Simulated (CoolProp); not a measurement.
A single-stage vapour-compression cycle with 1-butene: evaporating at 297.15 K (dew point), condensing at 321.15 K (bubble point), superheat 10 K, subcooling 5 K, compressor efficiency 0.75, no pressure losses. Each further row changes one setting.

Computed with CoolProp (reference Helmholtz-energy equation of state, Lemmon 2005). It is a short technical equation, of lower accuracy than the large ones.

```
case                              cooling COP  pressure ratio  discharge temperature (K)  refrigerating effect (kJ/kg)  volumetric capacity (kJ/m³)
--------------------------------  -----------  --------------  -------------------------  ----------------------------  ---------------------------
as stated                                8.69            1.96                      335.4                           333                         2280
evaporating temperature 302.15 K         11.4            1.69                      334.3                           ___                         2680
condensing temperature 316.15 K          11.2             ___                      329.8                           345                         2360
subcooling 10 K                           ___            1.96                      335.4                           345                         2360
superheat 20 K                           8.75            1.96                      345.4                           ___                          ___
compressor efficiency 0.65               7.53            1.96                        ___                           333                         2280
```

Problem. Complete the blanks.

Solution. 
- evaporating temperature 302.15 K, refrigerating effect (kJ/kg): 340
- condensing temperature 316.15 K, pressure ratio: 1.72
- subcooling 10 K, cooling COP: 9.00
- superheat 20 K, refrigerating effect (kJ/kg): 350
- superheat 20 K, volumetric capacity (kJ/m³): 2300
- compressor efficiency 0.65, discharge temperature (K): 338.6
